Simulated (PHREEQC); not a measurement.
PHREEQC input (ion-association model, phreeqc.dat):

```
SOLUTION 1
  temp 25
  units mol/kgw
  pH 7 charge
  S(6) 0.0084
  Cu(2) 0.0084
  Cl 6.2e-05
END
```

Output (species under 1e-08 mol/kgw left out):

```
Initial solution 1.

-----------------------------Solution composition------------------------------

	Elements           Molality       Moles

	Cl                6.200e-05   6.200e-05
	Cu(2)             8.400e-03   8.400e-03
	S(6)              8.400e-03   8.400e-03

----------------------------Description of solution----------------------------

                                       pH  =   4.373      Charge balance
                                       pe  =   4.000
    Specific Conductance (µS/cm,  25°C)  = 1349
                        Density (g/cm³)  =   0.99842
                               Volume (L)  =   1.00293
                        Activity of water  =   1.000
                 Ionic strength (mol/kgw)  =   2.420e-02
                       Mass of water (kg)  =   1.000e+00
                 Total alkalinity (eq/kg)  =  -6.200e-05
                       Temperature (°C)  =  25.00
                  Electrical balance (eq)  =   5.192e-15
 Percent error, 100*(Cat-|An|)/(Cat+|An|)  =   0.00
                               Iterations  =   9
                                  Total H  = 1.110125e+02
                                  Total O  = 5.553982e+01

----------------------------Distribution of species----------------------------

                                               Log       Log       Log    mole V
   Species          Molality    Activity  Molality  Activity     Gamma  cm³/mol

   H+              4.801e-05   4.236e-05    -4.319    -4.373    -0.054      0.00
   H2O             5.551e+01   9.998e-01     1.744    -0.000     0.000     18.07
Cl            6.200e-05
   Cl-             6.143e-05   5.271e-05    -4.212    -4.278    -0.067     18.19
   CuCl+           5.701e-07   4.899e-07    -6.244    -6.310    -0.066      0.76
Cu(2)         8.400e-03
   Cu+2            6.041e-03   3.453e-03    -2.219    -2.462    -0.243    -26.26
   CuSO4           2.356e-03   2.369e-03    -2.628    -2.625     0.002     13.09
   CuOH+           9.484e-07   8.149e-07    -6.023    -6.089    -0.066     (0)
   CuCl+           5.701e-07   4.899e-07    -6.244    -6.310    -0.066      0.76
   Cu2(OH)2+2      5.286e-07   2.906e-07    -6.277    -6.537    -0.260     (0)
   Cu(OH)2         3.996e-08   4.018e-08    -7.398    -7.396     0.002     (0)
S(6)          8.400e-03
   SO4-2           6.028e-03   3.360e-03    -2.220    -2.474    -0.254     14.98
   CuSO4           2.356e-03   2.369e-03    -2.628    -2.625     0.002     13.09
   HSO4-           1.607e-05   1.384e-05    -4.794    -4.859    -0.065     40.39

------------------------------Saturation indices-------------------------------

  Phase               SI** log IAP   log K(298 K,   1 atm)

  H2(g)           -16.79    -19.90   -3.10  H2
  H2O(g)           -1.50     -0.00    1.50  H2O
  O2(g)           -49.70    -52.59   -2.89  O2

**For a gas, SI = log10(fugacity). Fugacity = pressure * phi / 1 atm.
  For ideal gases, phi = 1.
```

No solid was allowed to form. Species that the database lacks are ignored. Rows of some solids may be left out of the saturation table. The pe isn't typed and stays at its default of 4, so the indices of metals, sulfur and redox gases mean little.
